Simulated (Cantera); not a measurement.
Cantera run:

```python
import numpy as np
import cantera as ct

gas_names = """
    C CCL CCLF3 CCL2 CCL2F2 CCL3 CCL3F CCL4 CF CF2 CF3 CF4 CH CHCL CHCLF2 CHCL2F CHCL3 CHF3 CH2 CH2CLF
    CH2CL2 CH2F2 CH3 CH3CL CH3F CH4 C2 C2CL2 C2CL4 C2CL6 C2F2 C2F4 C2H C2HCL C2HF C2H2,acetylene
    C2H2,vinylidene C2H3,vinyl C2H4 C2H5 C2H6 C3 C3H3,propargyl C3H4,allene C3H4,propyne C3H4,cyclo-
    C3H5,allyl C3H6,propylene C3H6,cyclo- C3H7,n-propyl C3H7,i-propyl C3H8 C4 C4H2 C4H4,1,3-cyclo-
    C4H6,butadiene C4H6,2-butyne C4H6,cyclo- C4H8,1-butene C4H8,cis2-buten C4H8,tr2-butene
    C4H8,isobutene C4H8,cyclo- C4H9,n-butyl C4H9,i-butyl C4H9,s-butyl C4H9,t-butyl C4H10,isobutane
    C4H10,n-butane C5 C5H6,1,3cyclo- C5H8,cyclo- C5H10,1-pentene C5H10,cyclo- C5H11,pentyl
    C5H11,t-pentyl C5H12,n-pentane C5H12,i-pentane CH3C(CH3)2CH3 C6H2 C6H5,phenyl C6H6 C6H10,cyclo-
    C6H12,1-hexene C6H12,cyclo- C6H13,n-hexyl C7H7,benzyl C7H8 C7H14,1-heptene C7H15,n-heptyl
    C7H16,n-heptane C8H8,styrene C8H10,ethylbenz C8H16,1-octene C8H17,n-octyl C8H18,isooctane
    C8H18,n-octane C9H19,n-nonyl C10H8,naphthale C10H21,n-decyl C12H9,o-bipheny C12H10,bipheny CL CLF
    CLF3 CL2 F F2 H HCL HF H2 H2F2 H3F3 H4F4 H5F5 H6F6 H7F7
""".split()
cond_names = """
    C(gr) C6H6(L) C7H8(L) C8H18(L),n-octa
""".split()


def load(file, names, dense=False):
    # The tables refer to 1 bar. Condensed volumes are neglected.
    table = {s.name: s for s in ct.Species.list_from_file(file)}
    out = []
    for n in names:
        d = dict(table[n].input_data)
        d["thermo"] = dict(d["thermo"], **{"reference-pressure": 1e5})
        if dense:
            d["equation-of-state"] = {"model": "constant-volume", "density": "1e6 g/cm^3"}
        out.append(ct.Species.from_dict(d))
    return out


gas = ct.Solution(thermo="ideal-gas", species=load("nasa_gas.yaml", gas_names))
cond = {s.name: ct.Solution(thermo="fixed-stoichiometry", species=[s], name=s.name)
        for s in load("nasa_condensed.yaml", cond_names, dense=True)}
atoms = {
    'CH3Cl': {'C': 1, 'H': 3, 'CL': 1},
    'F2': {'F': 2},
    'H2': {'H': 2},
    'HCl': {'H': 1, 'CL': 1},
}
top_T = {'C(gr)': 4500}  # K; cautious upper limits of use, not melting points


def equilibrate(T, P, feed):
    n = {}
    for name, mol in feed.items():
        for a, k in atoms[name].items():
            n[a] = n.get(a, 0.0) + k * mol
    gas.TPX = T, P, n
    mass = sum(n.values()) * gas.mean_molecular_weight
    gas.equilibrate("TP")
    valid = [c for c in cond.values() if c.min_temp <= T <= top_T.get(c.name, c.max_temp)]
    mix = ct.Mixture([(gas, mass / gas.mean_molecular_weight)] + [(c, 0.0) for c in valid])
    mix.T, mix.P = T, P
    mix.equilibrate("TP", solver="vcs", rtol=1e-11, max_steps=5000)
    return mix


results = []
feed = {'CH3Cl': 1, 'F2': 0.59, 'H2': 0.63, 'HCl': 0.063}  # mol
P = 1600  # Pa
for T in [1100, 1250, 1400, 1550, 1700, 1850, 2000, 2150, 2300, 2450]:
    mix = equilibrate(T, P, feed)
    results.append((T, P, feed, dict(zip(mix.species_names, mix.species_moles))))

top = {s: max(r[3][s] / sum(r[3][g] for g in gas_names) for r in results) for s in gas_names}
cols = sorted((s for s in top if top[s] > 1e-06), key=lambda s: -top[s])[:5]
seen = [c for c in cond_names if any(r[3].get(c, 0) > 1e-12 for r in results)]
print("log10 of partial pressures in bar; condensed amounts in mol")
print(f"{'T/K':>10s}" + "".join(f"{s[:9]:>10s}" for s in cols + seen))
for T, P, feed, n in results:
    ng = sum(n[g] for g in gas_names)
    print(f"{T:10.4g}" + "".join(f"{np.log10(max(n[s] / ng * P / 1e5, 1e-99)):10.3f}" for s in cols)
          + "".join(f"{n.get(c, 0):10.4g}" for c in seen))
```

It prints:

```
log10 of partial pressures in bar; condensed amounts in mol
       T/K        HF       HCL        H2         H        CL     C(gr)
      1100    -2.240    -2.286    -2.295    -8.735    -8.773    0.9998
      1250    -2.240    -2.286    -2.295    -7.463    -7.522    0.9999
      1400    -2.240    -2.286    -2.295    -6.461    -6.535         1
      1550    -2.240    -2.286    -2.295    -5.649    -5.738         1
      1700    -2.241    -2.287    -2.296    -4.979    -5.080    0.9998
      1850    -2.241    -2.289    -2.297    -4.417    -4.529    0.9995
      2000    -2.243    -2.296    -2.299    -3.939    -4.063    0.9984
      2150    -2.247    -2.311    -2.307    -3.528    -3.669     0.996
      2300    -2.256    -2.343    -2.322    -3.175    -3.339    0.9911
      2450    -2.271    -2.401    -2.353    -2.873    -3.070    0.9821
```

Equilibrium computed with Cantera from the NASA thermochemical tables; the gas is ideal and each condensed phase is pure.
